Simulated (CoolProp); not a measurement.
A single-stage vapour-compression cycle with R1234ze(Z): evaporating at 326.15 K (dew point), condensing at 388.15 K (bubble point), superheat 10 K, subcooling 2 K, compressor efficiency 0.9, no pressure losses. Each further row changes one setting.

Values from CoolProp's reference Helmholtz-energy equation of state, Akasaka 2019.

```tsv
case	cooling COP	pressure ratio	discharge temperature (K)	refrigerating effect (kJ/kg)	volumetric capacity (kJ/m³)
as stated	3.13	4.32	396.9	107	2110
evaporating temperature 331.15 K	3.57	3.76	396.9	111	2490
condensing temperature 383.15 K	3.61	3.90	391.9	116	2270
subcooling 7 K	3.38	4.32	396.9	116	2280
superheat 20 K	3.25	4.32	405.6	117	2210
compressor efficiency 0.8	2.78	4.32	400.0	107	2110
```
